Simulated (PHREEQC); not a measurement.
PHREEQC input (ion-association model, wateq4f.dat):

```
SOLUTION 1
  temp 25
  units mol/kgw
  pH 7 charge
  N(5) 0.14
  Ni 0.07
  Cl 0.044
  Na 0.02
END
```

Output:

```
Initial solution 1.

-----------------------------Solution composition------------------------------

	Elements           Molality       Moles

	Cl                4.400e-02   4.400e-02
	N(5)              1.400e-01   1.400e-01
	Na                2.000e-02   2.000e-02
	Ni                7.000e-02   7.000e-02

----------------------------Description of solution----------------------------

                                       pH  =   1.723      Charge balance
                                       pe  =   4.000
                        Activity of water  =   0.995
                 Ionic strength (mol/kgw)  =   2.496e-01
                       Mass of water (kg)  =   1.000e+00
                 Total alkalinity (eq/kg)  =  -2.400e-02
                       Temperature (°C)  =  25.00
                  Electrical balance (eq)  =   4.208e-16
 Percent error, 100*(Cat-|An|)/(Cat+|An|)  =   0.00
                               Iterations  =   9
                                  Total H  = 1.110364e+02
                                  Total O  = 5.592622e+01

----------------------------Distribution of species----------------------------

                                               Log       Log       Log    mole V
   Species          Molality    Activity  Molality  Activity     Gamma  cm³/mol

   H+              2.400e-02   1.894e-02    -1.620    -1.723    -0.103      0.00
   OH-             7.634e-13   5.259e-13   -12.117   -12.279    -0.162     (0)
   H2O             5.551e+01   9.950e-01     1.744    -0.002     0.000     18.07
Cl            4.400e-02
   Cl-             4.172e-02   2.899e-02    -1.380    -1.538    -0.158     (0)
   NiCl+           1.989e-03   1.469e-03    -2.701    -2.833    -0.132     (0)
   NiCl2           1.460e-04   1.546e-04    -3.836    -3.811     0.025     (0)
H(0)          4.795e-15
   H2              2.397e-15   2.539e-15   -14.620   -14.595     0.025     (0)
N(5)          1.400e-01
   NO3-            1.400e-01   9.449e-02    -0.854    -1.025    -0.171     (0)
Na            2.000e-02
   Na+             2.000e-02   1.465e-02    -1.699    -1.834    -0.135     (0)
Ni            7.000e-02
   Ni+2            6.786e-02   2.017e-02    -1.168    -1.695    -0.527     (0)
   NiCl+           1.989e-03   1.469e-03    -2.701    -2.833    -0.132     (0)
   NiCl2           1.460e-04   1.546e-04    -3.836    -3.811     0.025     (0)
   NiOH+           1.981e-10   1.463e-10    -9.703    -9.835    -0.132     (0)
   Ni(OH)2         5.257e-18   5.568e-18   -17.279   -17.254     0.025     (0)
   Ni(OH)3-        3.962e-27   2.925e-27   -26.402   -26.534    -0.132     (0)
O(0)          0.000e+00
   O2              0.000e+00   0.000e+00   -63.219   -63.194     0.025     (0)

------------------------------Saturation indices-------------------------------

  Phase               SI** log IAP   log K(298 K,   1 atm)

  Bunsenite       -10.70      1.75   12.45  NiO
  H2(g)           -11.45    -14.60   -3.15  H2
  H2O(g)           -1.51     -0.00    1.51  H2O
  Halite           -4.95     -3.37    1.58  NaCl
  Ni(OH)2          -9.05      1.75   10.80  Ni(OH)2
  O2(g)           -60.30    -63.19   -2.89  O2

**For a gas, SI = log10(fugacity). Fugacity = pressure * phi / 1 atm.
  For ideal gases, phi = 1.
```

This is a speciation only: nothing precipitates in the calculation. Species that the database lacks are ignored. Rows of some solids may be left out of the saturation table. The pe isn't typed and stays at its default of 4, so the indices of metals, sulfur and redox gases mean little.
